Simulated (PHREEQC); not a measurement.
Part of a PHREEQC output (ion-association model, phreeqc.dat) (species under 1e-09 mol/kgw left out):

```
Initial solution 1.

-----------------------------Solution composition------------------------------

	Elements           Molality       Moles

	Br                1.320e-02   1.320e-02
	Cl                1.960e-03   1.960e-03
	Pb                9.800e-04   9.800e-04
	Zn                6.600e-03   6.600e-03

----------------------------Description of solution----------------------------

                                       pH  =   5.480      Charge balance
                                       pe  =   4.000
    Specific Conductance (µS/cm,  20°C)  = 1489
                        Density (g/cm³)  =   0.99978
                               Volume (L)  =   1.00198
                        Activity of water  =   1.000
                 Ionic strength (mol/kgw)  =   2.209e-02
                       Mass of water (kg)  =   1.000e+00
                 Total alkalinity (eq/kg)  =   1.411e-14
                       Temperature (°C)  =  20.00
                  Electrical balance (eq)  =   2.968e-13
 Percent error, 100*(Cat-|An|)/(Cat+|An|)  =   0.00
                               Iterations  =   6
                                  Total H  = 1.110124e+02
                                  Total O  = 5.550622e+01

----------------------------Distribution of species----------------------------

                                               Log       Log       Log    mole V
   Species          Molality    Activity  Molality  Activity     Gamma  cm³/mol

   H+              3.736e-06   3.313e-06    -5.428    -5.480    -0.052      0.00
   OH-             2.395e-09   2.066e-09    -8.621    -8.685    -0.064     -4.20
   H2O             5.551e+01   9.996e-01     1.744    -0.000     0.000     18.05
Br            1.320e-02
   Br-             1.292e-02   1.111e-02    -1.889    -1.954    -0.066     24.41
   PbBr+           2.675e-04   2.319e-04    -3.573    -3.635    -0.062     (0)
   ZnBr+           1.269e-05   1.100e-05    -4.897    -4.959    -0.062     (0)
   PbBr2           1.302e-06   1.309e-06    -5.885    -5.883     0.002     (0)
   ZnBr2           4.839e-08   4.864e-08    -7.315    -7.313     0.002     (0)
Cl            1.960e-03
   Cl-             1.918e-03   1.657e-03    -2.717    -2.781    -0.063     18.01
   PbCl+           2.585e-05   2.241e-05    -4.587    -4.650    -0.062      7.83
   ZnCl+           1.552e-05   1.342e-05    -4.809    -4.872    -0.063    -19.17
   PbCl2           6.440e-08   6.473e-08    -7.191    -7.189     0.002     34.54
   ZnOHCl          6.204e-08   6.236e-08    -7.207    -7.205     0.002     (0)
   ZnCl2           2.271e-08   2.283e-08    -7.644    -7.642     0.002    112.53
Pb            9.800e-04
   Pb+2            6.825e-04   3.852e-04    -3.166    -3.414    -0.248    -15.16
   PbBr+           2.675e-04   2.319e-04    -3.573    -3.635    -0.062     (0)
   PbCl+           2.585e-05   2.241e-05    -4.587    -4.650    -0.062      7.83
   PbOH+           2.615e-06   2.267e-06    -5.583    -5.645    -0.062     (0)
   PbBr2           1.302e-06   1.309e-06    -5.885    -5.883     0.002     (0)
   Pb2OH+3         7.078e-08   1.955e-08    -7.150    -7.709    -0.559     (0)
   PbCl2           6.440e-08   6.473e-08    -7.191    -7.189     0.002     34.54
Zn            6.600e-03
   Zn+2            6.571e-03   3.765e-03    -2.182    -2.424    -0.242    -24.69
   ZnCl+           1.552e-05   1.342e-05    -4.809    -4.872    -0.063    -19.17
   ZnBr+           1.269e-05   1.100e-05    -4.897    -4.959    -0.062     (0)
   ZnOH+           9.773e-07   8.471e-07    -6.010    -6.072    -0.062     (0)
   ZnOHCl          6.204e-08   6.236e-08    -7.207    -7.205     0.002     (0)
   ZnBr2           4.839e-08   4.864e-08    -7.315    -7.313     0.002     (0)
   ZnCl2           2.271e-08   2.283e-08    -7.644    -7.642     0.002    112.53
   Zn(OH)2         4.294e-09   4.316e-09    -8.367    -8.365     0.002     (0)

------------------------------Saturation indices-------------------------------

  Phase               SI** log IAP   log K(293 K,   1 atm)

  H2(g)           -19.00    -22.09   -3.09  H2
  H2O(g)           -1.63     -0.00    1.63  H2O
  O2(g)           -46.99    -49.85   -2.85  O2
  Pb(OH)2          -0.78      7.54    8.32  Pb(OH)2
  Zn(OH)2(e)       -2.96      8.54   11.50  Zn(OH)2

**For a gas, SI = log10(fugacity). Fugacity = pressure * phi / 1 atm.
  For ideal gases, phi = 1.
```

**Question.** What share of the Cl does its main species hold, and what mean charge does dissolved Cl carry?

**Answer.** Cl- holds 98 % of the Cl; over all its species the charge per Cl is -0.96.

This is a speciation only: nothing precipitates in the calculation. Rows of some solids may be left out of the saturation table. The pe isn't typed and stays at its default of 4, so the indices of metals, sulfur and redox gases mean little.
